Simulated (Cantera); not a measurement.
A perfectly stirred reactor is fed with C2H4 : O2 : N2 = 1 : 3.06 : 11.5 (molar parts), at 3750 Torr; it is adiabatic with a 500 K inlet, and is followed from long to short residence time, starting on the burning branch (τ in s: 0.14, 0.057, 0.023, 0.0091, 0.0036, 0.0014, 0.00058, 0.00023, 9.2e-05, 3.7e-05, 1.5e-05).

Model: GRI-Mech 3.0 (53 species, 325 reactions), integrated in Cantera. GRI-Mech 3.0 was tuned for natural gas; its chemistry of ethylene as a main component is partial and can be far from experiment.

Question: What does this change do: pressure from 3750 Torr to 760 Torr?

Answer: 
| quantity | before | after |
|---|---|---|
| blow-out, bracketed by the residence times tried | burning at 15.0 µs, the shortest tried | burning at 37.0 µs, out at 15.0 µs |
| x(C2H4) at τ = 0.140 s | 1.37e-7 | 4.49e-7 |
| x(O2) at τ = 0.140 s | 0.0106 | 0.0140 |
| x(CH2) at τ = 0.140 s | 1.24e-8 | 4.48e-8 |
| x(HO2) at τ = 0.140 s | 2.52e-6 | 1.74e-6 |
| x(C2H) at τ = 0.140 s | 3.20e-9 | 9.93e-9 |
| x(C2H4) at τ = 1.40 ms | 1.03e-5 | 2.23e-5 |
| x(O2) at τ = 1.40 ms | 0.0150 | 0.0245 |
| x(CH2) at τ = 1.40 ms | 9.57e-7 | 1.80e-6 |
| x(HO2) at τ = 1.40 ms | 3.92e-6 | 3.46e-6 |
| x(C2H) at τ = 1.40 ms | 2.08e-7 | 2.91e-7 |
